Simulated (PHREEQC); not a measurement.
Predominance of Cu at 25 °C: total Cu 2e-05 mol/kgw, C(4) 0.093, in an inert sodium salt; pH is set by adding NaOH or an inert acid, and the ionic strength runs from 0.27 to 0.51 mol/kgw over the map. No CO2 enters from the air. The second axis is pe, inside the stability field of water, with full redox equilibrium; C(-4) is shut off. Solids allowed: Tenorite, Malachite, CuMetal, Cuprite. Others were left out.  Each point names the form that holds most of the Cu.

The numbers come from PHREEQC with the ion-association model, wateq4f.dat.

### Question
At pe = 1, how does the predominant form change with pH (grid from 1 to 13, step 1)?

### Answer
CuMetal (solid) at pH 1 to 6; Cuprite (solid) at pH 7 to 10; Tenorite (solid) at pH 11 to 13.

### Question
At pe = 3, how does the predominant form change with pH (grid from 1 to 13, step 1)?

### Answer
Cu+2 at pH 1 to 5; Cuprite (solid) at pH 6 to 7; Malachite (solid) at pH 8; Tenorite (solid) at pH 9 to 13.

Phases and species missing from the database can't appear, and slow reactions may keep a real system off this map.
